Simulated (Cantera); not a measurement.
Standard-state values (1 bar) from the NASA 1993 polynomials, evaluated with Cantera. Values are per mole of reaction as written; species without (g) are pure solids or liquids, kept so even where they would boil at 1 bar.

2 C + 4 K(g) + 3 O2(g) → 2 K2CO3

| T (K) | ΔH° (kJ) | ΔS° (J/K) | ΔG° (kJ) | log10 K |
|---|---|---|---|---|
| 300 | -2656.3 | -956.9 | -2369.2 | 412.51 |
| 925 | ? | ? | ? | ? |
| 950 | -2596.9 | -862.0 | -1778.1 | 97.76 |
| 975 | ? | ? | ? | ? |
| 1000 | ? | ? | ? | ? |
| 1025 | ? | ? | ? | ? |
| 1050 | -2582.3 | -847.3 | -1692.6 | 84.20 |

Problem. What belongs in the gaps?

Solution. 
- 925, ΔH° (kJ): -2600.4
- 925, ΔS° (J/K): -865.6
- 925, ΔG° (kJ): -1799.7
- 925, log10 K: 101.62
- 975, ΔH° (kJ): -2593.4
- 975, ΔS° (J/K): -858.3
- 975, ΔG° (kJ): -1756.6
- 975, log10 K: 94.10
- 1000, ΔH° (kJ): -2589.8
- 1000, ΔS° (J/K): -854.7
- 1000, ΔG° (kJ): -1735.2
- 1000, log10 K: 90.63
- 1025, ΔH° (kJ): -2586.1
- 1025, ΔS° (J/K): -851.0
- 1025, ΔG° (kJ): -1713.8
- 1025, log10 K: 87.34
